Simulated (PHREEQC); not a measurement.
NaOH is added in steps, without added water, to 1 kg of water holding 0.1 mol NaH2PO4, 3.2e-05 mol HCl and 0.00057 mol H4SiO4, at 20 °C. Oxygen alone is held at its pressure in air (log pO2 = -0.68). CO2 from the air is kept out. Only these solids could form: Quartz, Halite.

Base run: PHREEQC, ion-association model, wateq4f.dat. Each further column changes one thing. The table gives H3SiO4- (mol/kgw).

```tsv
NaOH added (mol)	base	HCl left out	temperature from 20 to 60 °C	HCl from 3.2e-05 to 2.88e-05 mol/kgw	no solid may form
0	3.99e-10	4.15e-10	4.82e-9	4.00e-10	___
0.0125	1.43e-8	1.43e-8	1.24e-7	1.43e-8	9.56e-8
0.03125	4.34e-8	4.35e-8	3.76e-7	4.34e-8	2.93e-7
0.04375	7.25e-8	7.25e-8	6.28e-7	7.25e-8	4.92e-7
0.0625	1.50e-7	1.50e-7	1.30e-6	1.50e-7	1.03e-6
0.075	2.65e-7	2.65e-7	___	2.65e-7	1.82e-6
0.09375	1.28e-6	1.29e-6	1.10e-5	1.28e-6	8.75e-6
0.1062	0.000455	0.000457	0.000485	0.000455	0.000481
0.125	0.000540	0.000540	0.000523	0.000540	0.000540
0.1375	0.000541	0.000541	0.000513	0.000541	0.000541
0.1562	0.000531	0.000531	0.000491	0.000531	0.000531
0.1688	0.000519	0.000519	0.000473	0.000519	0.000519
0.1875	0.000488	0.000488	___	0.000488	0.000488
0.2	0.000459	0.000459	0.000422	0.000459	0.000459
```

Q: Some entries are withheld; supply them.

A: 
- 0, no solid may form: 2.66e-9
- 0.075, temperature from 20 to 60 °C: 2.29e-6
- 0.1875, temperature from 20 to 60 °C: 0.000443

H3PO4, which wateq4f.dat lacks, is added to it with the constant of phreeqc.dat. At this temperature some constants are extrapolated from 25 °C, and those without enthalpy data are left unchanged. In at least one series the solution becomes supersaturated in solids that the run did not let form, among them Quartz. Solids allowed in the column 'HCl left out': Quartz.
